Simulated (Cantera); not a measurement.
Standard-state values (1 bar) from the NASA 1993 polynomials, evaluated with Cantera. Values are per mole of reaction as written; species without (g) are pure solids or liquids, kept so even where they would boil at 1 bar. TiN, VN: taken at fixed stoichiometry.

### Question
Between 698 and 898 K, where is each reaction favourable under standard conditions?
- 1.5 Si + N2(g) = 0.5 Si3N4
- 2 Ti + N2(g) = 2 TiN
- 2 Cr + N2(g) = 2 CrN

### Answer
- 1.5 Si + N2(g) = 0.5 Si3N4: ΔG° is -257 kJ at 698 K and -224 kJ at 898 K; it stays negative (K > 1). ΔH° is -374 kJ and ΔS° -167 J/K at 898 K.
- 2 Ti + N2(g) = 2 TiN: ΔG° is -542 kJ at 698 K and -504 kJ at 898 K; it stays negative (K > 1). ΔH° is -671 kJ and ΔS° -185 J/K at 898 K.
- 2 Cr + N2(g) = 2 CrN: ΔG° is -124 kJ at 698 K and -94 kJ at 898 K; it stays negative (K > 1). ΔH° is -225 kJ and ΔS° -146 J/K at 898 K.
